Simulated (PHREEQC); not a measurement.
PHREEQC input (ion-association model, phreeqc.dat):

```
SOLUTION 1
  temp 80
  units mol/kgw
  pH 7 charge
  F 0.0332
  Na 0.032
  Si 3.4e-07
END
```

Output:

```
Initial solution 1.

-----------------------------Solution composition------------------------------

	Elements           Molality       Moles

	F                 3.320e-02   3.320e-02
	Na                3.200e-02   3.200e-02
	Si                3.400e-07   3.400e-07

----------------------------Description of solution----------------------------

                                       pH  =   5.038      Charge balance
                                       pe  =   4.000
    Specific Conductance (µS/cm,  80°C)  = 7315
                        Density (g/cm³)  =   0.97316
                               Volume (L)  =   1.02899
                        Activity of water  =   0.999
                 Ionic strength (mol/kgw)  =   3.162e-02
                       Mass of water (kg)  =   1.000e+00
                 Total alkalinity (eq/kg)  =  -1.200e-03
                       Temperature (°C)  =  80.00
                  Electrical balance (eq)  =  -1.878e-17
 Percent error, 100*(Cat-|An|)/(Cat+|An|)  =  -0.00
                               Iterations  =   6
                                  Total H  = 1.110136e+02
                                  Total O  = 5.550622e+01

----------------------------Distribution of species----------------------------

                                               Log       Log       Log    mole V
   Species          Molality    Activity  Molality  Activity     Gamma  cm³/mol

   H+              1.066e-05   9.162e-06    -4.972    -5.038    -0.066      0.00
   OH-             3.410e-08   2.811e-08    -7.467    -7.551    -0.084     -4.39
   H2O             5.551e+01   9.989e-01     1.744    -0.000     0.000     18.54
F             3.320e-02
   F-              3.148e-02   2.595e-02    -1.502    -1.586    -0.084     -2.45
   HF              1.048e-03   1.056e-03    -2.980    -2.977     0.003     13.90
   NaF             3.907e-04   3.935e-04    -3.408    -3.405     0.003      8.44
   HF2-            1.414e-04   1.174e-04    -3.850    -3.930    -0.081     22.50
   SiF6-2          2.925e-08   1.425e-08    -7.534    -7.846    -0.312     42.85
H(0)          7.430e-22
   H2              3.715e-22   3.742e-22   -21.430   -21.427     0.003     28.57
Na            3.200e-02
   Na+             3.161e-02   2.635e-02    -1.500    -1.579    -0.079      0.29
   NaF             3.907e-04   3.935e-04    -3.408    -3.405     0.003      8.44
   NaOH            7.353e-20   7.407e-20   -19.134   -19.130     0.003     (0)
O(0)          5.703e-35
   O2              2.852e-35   2.872e-35   -34.545   -34.542     0.003     33.17
Si            3.400e-07
   H4SiO4          3.107e-07   3.130e-07    -6.508    -6.504     0.003     49.37
   SiF6-2          2.925e-08   1.425e-08    -7.534    -7.846    -0.312     42.85
   H3SiO4-         2.413e-11   1.998e-11   -10.617   -10.699    -0.082     27.59
   H2SiO4-2        4.009e-18   1.979e-18   -17.397   -17.704    -0.307     (0)

------------------------------Saturation indices-------------------------------

  Phase               SI** log IAP   log K(353 K,   1 atm)

  Chalcedony       -3.49     -6.50   -3.01  SiO2
  H2(g)           -18.30    -21.43   -3.13  H2
  H2O(g)           -0.33     -0.00    0.33  H2O
  O2(g)           -31.44    -34.54   -3.11  O2
  Quartz           -3.21     -6.50   -3.30  SiO2
  SiO2(a)          -4.17     -6.50   -2.33  SiO2

**For a gas, SI = log10(fugacity). Fugacity = pressure * phi / 1 atm.
  For ideal gases, phi = 1.
```

No solid was allowed to form. Species that the database lacks are ignored. At this temperature some constants are extrapolated from 25 °C, and those without enthalpy data are left unchanged. SiF6-2 is the database's only silicon fluoride. Rows of some solids may be left out of the saturation table. The pe isn't typed and stays at its default of 4, so the indices of metals, sulfur and redox gases mean little. Solids whose constants lack an enthalpy keep their 25 °C log K in the table.
